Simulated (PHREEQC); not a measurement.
PHREEQC input (ion-association model, phreeqc.dat):

```
SOLUTION 1
  temp 85
  units mol/kgw
  pH 7 charge
  K 0.196
  C(4) 0.0302
END
```

Output (species under 1e-08 mol/kgw left out):

```
Initial solution 1.

-----------------------------Solution composition------------------------------

	Elements           Molality       Moles

	C(4)              3.020e-02   3.020e-02
	K                 1.960e-01   1.960e-01

----------------------------Description of solution----------------------------

                                       pH  =  11.455      Charge balance
                                       pe  =   4.000
    Specific Conductance (µS/cm,  85°C)  = 90181
                        Density (g/cm³)  =   0.97879
                               Volume (L)  =   1.03371
                        Activity of water  =   0.994
                 Ionic strength (mol/kgw)  =   2.257e-01
                       Mass of water (kg)  =   1.000e+00
                 Total alkalinity (eq/kg)  =   1.960e-01
                       Total CO2 (mol/kg)  =   3.020e-02
                       Temperature (°C)  =  85.00
                  Electrical balance (eq)  =  -9.428e-13
 Percent error, 100*(Cat-|An|)/(Cat+|An|)  =  -0.00
                               Iterations  =   9
                                  Total H  = 1.111490e+02
                                  Total O  = 5.573292e+01

----------------------------Distribution of species----------------------------

                                               Log       Log       Log    mole V
   Species          Molality    Activity  Molality  Activity     Gamma  cm³/mol

   OH-             1.361e-01   9.084e-02    -0.866    -1.042    -0.176     -3.92
   H2O             5.551e+01   9.938e-01     1.744    -0.003     0.000     18.60
C(4)          3.020e-02
   CO3-2           2.969e-02   7.679e-03    -1.527    -2.115    -0.587     -7.71
   HCO3-           5.076e-04   3.620e-04    -3.294    -3.441    -0.147     26.46
K             1.960e-01
   K+              1.960e-01   1.318e-01    -0.708    -0.880    -0.172     10.47
O(0)          3.687e-08
   O2              1.843e-08   1.942e-08    -7.734    -7.712     0.023     33.36

------------------------------Saturation indices-------------------------------

  Phase               SI** log IAP   log K(358 K,   1 atm)

  CO2(g)           -6.62     -8.54   -1.92  CO2
  H2(g)           -31.15    -34.28   -3.12  H2
  H2O(g)           -0.25     -0.00    0.25  H2O
  O2(g)            -4.60     -7.71   -3.11  O2

**For a gas, SI = log10(fugacity). Fugacity = pressure * phi / 1 atm.
  For ideal gases, phi = 1.
```

No solid was allowed to form. At this temperature some constants are extrapolated from 25 °C, and those without enthalpy data are left unchanged. Rows of some solids may be left out of the saturation table. The pe isn't typed and stays at its default of 4, so the indices of metals, sulfur and redox gases mean little. Solids whose constants lack an enthalpy keep their 25 °C log K in the table.
